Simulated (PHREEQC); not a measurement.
Part of a PHREEQC output (ion-association model, phreeqc.dat) (species under 1e-09 mol/kgw left out):

```
Initial solution 1.

-----------------------------Solution composition------------------------------

	Elements           Molality       Moles

	Cl                3.201e-01   3.201e-01
	Cu(2)             1.600e-01   1.600e-01
	Fe(3)             3.400e-05   3.400e-05

----------------------------Description of solution----------------------------

                                       pH  =   4.079      Charge balance
                                       pe  =   4.000
    Specific Conductance (µS/cm,  25°C)  = 23750
                        Density (g/cm³)  =   1.01633
                               Volume (L)  =   1.00511
                        Activity of water  =   0.992
                 Ionic strength (mol/kgw)  =   4.214e-01
                       Mass of water (kg)  =   1.000e+00
                 Total alkalinity (eq/kg)  =  -6.800e-05
                       Temperature (°C)  =  25.00
                  Electrical balance (eq)  =   1.972e-14
 Percent error, 100*(Cat-|An|)/(Cat+|An|)  =   0.00
                               Iterations  =   8
                                  Total H  = 1.110127e+02
                                  Total O  = 5.550633e+01

----------------------------Distribution of species----------------------------

                                               Log       Log       Log    mole V
   Species          Molality    Activity  Molality  Activity     Gamma  cm³/mol

   H+              1.083e-04   8.342e-05    -3.965    -4.079    -0.113      0.00
   H2O             5.551e+01   9.923e-01     1.744    -0.003     0.000     18.07
Cl            3.201e-01
   Cl-             2.899e-01   1.918e-01    -0.538    -0.717    -0.179     18.64
   CuCl+           2.686e-02   1.780e-02    -1.571    -1.750    -0.179      1.51
   CuCl2           1.664e-03   1.833e-03    -2.779    -2.737     0.042     31.02
   CuCl3-          1.882e-06   1.248e-06    -5.725    -5.904    -0.179     (0)
   FeCl+2          1.060e-06   2.423e-07    -5.975    -6.616    -0.641     (0)
   FeCl2+          3.002e-07   2.075e-07    -6.523    -6.683    -0.160     (0)
   CuCl4-2         5.246e-09   1.199e-09    -8.280    -8.921    -0.641     (0)
   FeCl3           3.612e-09   3.980e-09    -8.442    -8.400     0.042     (0)
Cu(2)         1.600e-01
   Cu+2            1.314e-01   3.449e-02    -0.881    -1.462    -0.581    -25.50
   CuCl+           2.686e-02   1.780e-02    -1.571    -1.750    -0.179      1.51
   CuCl2           1.664e-03   1.833e-03    -2.779    -2.737     0.042     31.02
   Cu2(OH)2+2      2.584e-05   7.364e-06    -4.588    -5.133    -0.545     (0)
   CuOH+           6.190e-06   4.102e-06    -5.208    -5.387    -0.179     (0)
   CuCl3-          1.882e-06   1.248e-06    -5.725    -5.904    -0.179     (0)
   Cu(OH)2         9.253e-08   1.020e-07    -7.034    -6.992     0.042     (0)
   CuCl4-2         5.246e-09   1.199e-09    -8.280    -8.921    -0.641     (0)
Fe(3)         3.400e-05
   Fe(OH)2+        1.804e-05   1.265e-05    -4.744    -4.898    -0.154     (0)
   FeOH+2          1.405e-05   3.213e-06    -4.852    -5.493    -0.641     (0)
   FeCl+2          1.060e-06   2.423e-07    -5.975    -6.616    -0.641     (0)
   Fe+3            4.388e-07   4.183e-08    -6.358    -7.378    -1.021     (0)
   FeCl2+          3.002e-07   2.075e-07    -6.523    -6.683    -0.160     (0)
   Fe2(OH)2+4      4.210e-08   2.778e-10    -7.376    -9.556    -2.181     (0)
   Fe(OH)3         1.760e-08   1.939e-08    -7.755    -7.712     0.042     (0)
   FeCl3           3.612e-09   3.980e-09    -8.442    -8.400     0.042     (0)
   Fe3(OH)4+5      1.875e-09   7.345e-13    -8.727   -12.134    -3.407     (0)

------------------------------Saturation indices-------------------------------

  Phase               SI** log IAP   log K(298 K,   1 atm)

  Fe(OH)3(a)       -0.04      4.85    4.89  Fe(OH)3
  Goethite          5.85      4.85   -1.00  FeOOH
  H2(g)           -16.21    -19.31   -3.10  H2
  H2O(g)           -1.51     -0.00    1.50  H2O
  Hematite         13.71      9.71   -4.01  Fe2O3
  O2(g)           -50.88    -53.77   -2.89  O2

**For a gas, SI = log10(fugacity). Fugacity = pressure * phi / 1 atm.
  For ideal gases, phi = 1.
```

What share of the Fe does its main species hold, and what mean charge does dissolved Fe carry?

Fe(OH)2+ holds 53 % of the Fe; over all its species the charge per Fe is 1.47.

No solid was allowed to form. Saturation is exceeded, for instance for Hematite (slow to form), Goethite (slow to form); the values hold only as long as no solid forms. Species that the database lacks are ignored. Rows of some solids may be left out of the saturation table. The pe isn't typed and stays at its default of 4, so the indices of metals, sulfur and redox gases mean little. The printed conductance leaves out ions that have no diffusion coefficient in the database.
